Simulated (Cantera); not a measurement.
Cantera run, input and output.

```python
import numpy as np
import cantera as ct

gas = ct.Solution("gri30.yaml")
gas.TPX = 575, 130000, {'C2H6': 1, 'O2': 4.73, 'N2': 17.8}
inlet = ct.Reservoir(gas, clone=True)
gas.equilibrate("HP")  # start burning
reactor = ct.IdealGasConstPressureReactor(gas, energy="on", clone=False)
exhaust = ct.Reservoir(gas, clone=True)
tau = [0.28, 0.12, 0.055, 0.024, 0.011, 0.0048, 0.0022, 0.00096, 0.00043, 0.00019, 8.5e-05, 3.8e-05, 1.7e-05][0]
for a, b in ((inlet, reactor), (reactor, exhaust)):
    ct.MassFlowController(a, b, mdot=lambda t: reactor.mass / tau)
net = ct.ReactorNet([reactor])
show = ['C2H6', 'O2', 'NO', 'C2H4', 'OH']

rows = []
print(f"{'tau/s':>10s}{'T/K':>9s}" + "".join(f"{s:>11s}" for s in show))
for tau in [0.28, 0.12, 0.055, 0.024, 0.011, 0.0048, 0.0022, 0.00096, 0.00043, 0.00019, 8.5e-05, 3.8e-05, 1.7e-05]:
    net.initial_time = 0.0
    net.advance(30 * tau)
    before = gas.X
    net.advance(40 * tau)
    drift = np.max(np.abs(gas.X - before) / (gas.X + 1e-9))
    rows.append([gas.T, *gas[show].X, drift])
    print(f"{tau:10.3e}{gas.T:9.1f}" + "".join(f"{x:11.3e}" for x in gas[show].X))
```

It prints:

```
     tau/s      T/K       C2H6         O2         NO       C2H4         OH
 2.800e-01   2133.6  9.077e-08  5.021e-02  1.747e-03  2.584e-07  2.900e-03
 1.200e-01   2132.2  2.041e-07  5.062e-02  1.042e-03  5.736e-07  3.078e-03
 5.500e-02   2127.9  4.218e-07  5.092e-02  6.387e-04  1.156e-06  3.370e-03
 2.400e-02   2118.1  8.826e-07  5.128e-02  3.930e-04  2.286e-06  3.884e-03
 1.100e-02   2102.0  1.709e-06  5.175e-02  2.553e-04  4.008e-06  4.568e-03
 4.800e-03   2076.3  3.361e-06  5.251e-02  1.599e-04  6.642e-06  5.435e-03
 2.200e-03   2043.0  6.294e-06  5.353e-02  1.014e-04  9.912e-06  6.267e-03
 9.600e-04   1997.8  1.238e-05  5.503e-02  6.317e-05  1.441e-05  7.030e-03
 4.300e-04   1944.1  2.463e-05  5.709e-02  4.101e-05  2.065e-05  7.497e-03
 1.900e-04   1878.6  5.352e-05  6.035e-02  2.587e-05  3.237e-05  7.491e-03
 8.500e-05   1795.9  1.395e-04  6.654e-02  1.392e-05  6.717e-05  6.563e-03
 3.800e-05    575.0  4.250e-02  2.010e-01 -1.279e-20 -2.864e-17 -1.839e-29
 1.700e-05    575.0  4.250e-02  2.010e-01 -2.330e-23 -5.220e-20  1.487e-30
```

Model: GRI-Mech 3.0 (53 species, 325 reactions), integrated in Cantera.
